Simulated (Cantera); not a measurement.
**Stirred combustor or abatement burner**

A perfectly stirred reactor is fed with 7.60 % C2H4, 19.0 % O2, 71.4 % N2, 1.98 % CO2, equivalence ratio 1.2, at 0.740 bar; it is adiabatic with a 525 K inlet, and is followed from long to short residence time, starting on the burning branch (τ in s: 0.072, 0.034, 0.016, 0.0072, 0.0034, 0.0016, 0.00073, 0.00034, 0.00016, 7.3e-05, 3.4e-05, 1.6e-05).

Computed with Cantera and GRI-Mech 3.0 (53 species, 325 reactions). GRI-Mech 3.0 was tuned for natural gas; its chemistry of ethylene as a main component is partial and can be far from experiment.

```csv
τ (s),T (K),x C2H4,x O2,x CO2,x H2O,x CH2O,x N2O,x H2O2
0.072,2409,1.24e-6,0.00273,0.0974,0.126,2.62e-7,8.58e-8,3.47e-8
0.034,2392,2.37e-6,0.00340,0.0962,0.125,4.64e-7,8.57e-8,3.86e-8
0.016,2365,4.37e-6,0.00445,0.0945,0.124,7.74e-7,8.21e-8,4.41e-8
0.0072,2324,8.16e-6,0.00602,0.0919,0.121,1.28e-6,7.44e-8,5.21e-8
0.0034,2276,1.47e-5,0.00783,0.0890,0.118,2.04e-6,6.64e-8,6.24e-8
0.0016,2221,2.71e-5,0.00982,0.0859,0.115,3.37e-6,6.02e-8,7.62e-8
0.00073,2163,5.33e-5,0.0120,0.0828,0.112,6.02e-6,5.62e-8,9.42e-8
0.00034,2111,0.000109,0.0143,0.0796,0.109,1.14e-5,5.40e-8,1.15e-7
0.00016,2061,0.000236,0.0173,0.0754,0.107,2.32e-5,5.26e-8,1.40e-7
7.3e-5,1996,0.000604,0.0234,0.0677,0.105,5.47e-5,5.02e-8,1.85e-7
3.4e-5,1819,0.00281,0.0439,0.0485,0.0975,0.000202,3.52e-8,4.13e-7
1.6e-5,525,0.0760,0.190,0.0198,<1e-12,<1e-12,<1e-12,<1e-12
```
x: mole fraction; the columns are a selection and need not sum to one.
